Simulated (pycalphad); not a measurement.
Source of the numbers: pycalphad with the COST 507 light-alloy database (1999); pressure 1 atm. The data set is of 1999 and partly superseded. The system is extrapolated from its subsystems; higher-order compounds may be missing. Phase fractions are per mole of atoms.

**Question.** Give the equilibrium state of Al-0.42Si-4.56Zr (at.%) at 850 K.

**Answer.** 
```
T = 850.00 K, P = 101325 Pa, N = 1 mol of atoms
G = -39755 J/mol, H = 8019 J/mol, S = 56.21 J/(mol K)  (SER reference)
chemical potentials (J/mol): Al -32979, Si -43969, Zr -180570
phase             fraction      x(Al)      x(Si)      x(Zr)
FCC_A1              0.8259     0.9988   0.000835   0.000395
AL3ZR               0.1671     0.7500       none     0.2500
SIZR                0.0070       none     0.5000     0.5000
```

**Question.** Give the equilibrium state of Al-0.42Si-4.56Zr (at.%) at 1425 K.

**Answer.** liquid, fraction 0.883, with 0.48 Si, 1.9 Zr at.%; AL3ZR, fraction 0.117, with no Si, 25.0 Zr at.%.

Database names, with the compositions (at.%) that they take in these runs: AL3ZR: Al 75 Zr 25; SIZR: Si 50 Zr 50. FCC_A1 is fcc. An entry "none" or "no" means that the model of the phase leaves that element out.
